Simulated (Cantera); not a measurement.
An adiabatic, constant-pressure homogeneous reactor starts with C₂H₄ : O₂ : N₂ = 1 : 2.73 : 10.3 (molar parts), equivalence ratio 1.1, at 1600 K and 5.00 bar. Integrator tolerance rtol = 1e-08.

Computed with Cantera and GRI-Mech 3.0 (53 species, 325 reactions). GRI-Mech 3.0 was tuned for natural gas; its chemistry of ethylene as a main component is partial and can be far from experiment. Above 3000 K some thermodynamic fits are extrapolated.

Question: What does this change do: initial temperature 1600 to 1000 K?

Answer: 
| quantity | before | after |
|---|---|---|
| time of steepest temperature rise | 5.62 µs | 0.133 s |
| temperature at 2.00 s | 3002 K | 2761 K |
| equilibrium temperature | 3002 K | 2761 K |
| x(C₂H₄) at 2.00 s | <1e-12 (gas-phase equilibrium <1e-12) | <1e-12 (gas-phase equilibrium <1e-12) |
| x(O₂) at 2.00 s | 0.0154 (gas-phase equilibrium 0.0154) | 0.00811 (gas-phase equilibrium 0.00811) |
| x(CO₂) at 2.00 s | 0.0606 (gas-phase equilibrium 0.0606) | 0.0834 (gas-phase equilibrium 0.0834) |
| x(C₂H₂) at 2.00 s | <1e-12 (gas-phase equilibrium <1e-12) | <1e-12 (gas-phase equilibrium <1e-12) |
| x(CH₂) at 2.00 s | <1e-12 (gas-phase equilibrium <1e-12) | <1e-12 (gas-phase equilibrium <1e-12) |
| x(H₂) at 2.00 s | 0.0169 (gas-phase equilibrium 0.0169) | 0.0112 (gas-phase equilibrium 0.0112) |
| x(H) at 2.00 s | 0.00929 (gas-phase equilibrium 0.00929) | 0.00340 (gas-phase equilibrium 0.00340) |
